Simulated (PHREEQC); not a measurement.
A made-up water analysis in mmol/kgw, 20 °C, pH 5.65, pe 12.3: Na 0.145; K 0.0492; Ca 0.0725; Mg 0.16; Cl 0.194; S(6) 0.0706; Alkalinity (meq/kgw) 0.312; Ba 8.42e-05; B 0.000182; Li 0.00725.

Valence states are taken as typed.

Computed with PHREEQC (ion-association model, phreeqc.dat).

```csv
quantity,before,after
CO2 (mol/kgw),0.00163,0.000514
SO4-2 (mol/kgw),6.82e-5,6.82e-5
MgSO4 (mol/kgw),1.68e-6,1.69e-6
CaSO4 (mol/kgw),6.36e-7,6.36e-7
MgHCO3+ (mol/kgw),4.96e-7,4.93e-7
CaHCO3+ (mol/kgw),2.30e-7,2.28e-7
SI of Barite (BaSO4),-1.48,-1.48
SI of Gypsum (CaSO4:2H2O),-3.85,-3.85
```

Question: Name the change that produced these shifts.
(A) temperature from 20 to 50 °C at the same typed pH
(B) S(6) from 0.0706 to 0.212 mmol/kgw
(C) pH from 5.65 to 6.15 at the same alkalinity
(D) Ba from 8.42e-05 to 4.21e-05 mmol/kgw
(E) pH from 5.65 to 5.5 at the same alkalinity

Answer: C, pH from 5.65 to 6.15 at the same alkalinity

No solid was allowed to form.
